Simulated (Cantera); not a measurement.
Predominance diagram of Mg at 977 °C against the partial pressures of O₂ and Cl₂ (log10, bar). Cantera with NASA thermochemical tables; ideal gases at 1 bar, condensed phases pure. Candidates: Mg(l), MgCl₂(l), MgO(s). Only these pure phases compete in this equilibrium. Not in the tables: oxide halides.

Question: Which phase is stable at these pairs, and which metal-bearing vapour leads over it? (-19.2, -1.9); (-19.2, -22.3); (-25.4, -14.9); (-23.8, -13); (-13, -14.9); (-22.2, -24.1); (-16, -9.3)

Answer: 
```json
[
 {"log p(O₂)": "-19.2", "log p(Cl₂)": "-1.9", "phase": "MgCl₂(l)", "chief vapour": "MgCl₂", "log p (bar)": "-1.7"},
 {"log p(O₂)": "-19.2", "log p(Cl₂)": "-22.3", "phase": "MgO(s)", "chief vapour": "Mg", "log p (bar)": "-10.2"},
 {"log p(O₂)": "-25.4", "log p(Cl₂)": "-14.9", "phase": "MgO(s)", "chief vapour": "MgCl₂", "log p (bar)": "-4.3"},
 {"log p(O₂)": "-23.8", "log p(Cl₂)": "-13", "phase": "MgO(s)", "chief vapour": "MgCl₂", "log p (bar)": "-3.2"},
 {"log p(O₂)": "-13", "log p(Cl₂)": "-14.9", "phase": "MgO(s)", "chief vapour": "MgCl₂", "log p (bar)": "-10.5"},
 {"log p(O₂)": "-22.2", "log p(Cl₂)": "-24.1", "phase": "MgO(s)", "chief vapour": "Mg", "log p (bar)": "-8.7"},
 {"log p(O₂)": "-16", "log p(Cl₂)": "-9.3", "phase": "MgO(s)", "chief vapour": "MgCl₂", "log p (bar)": "-3.4"}
]
```
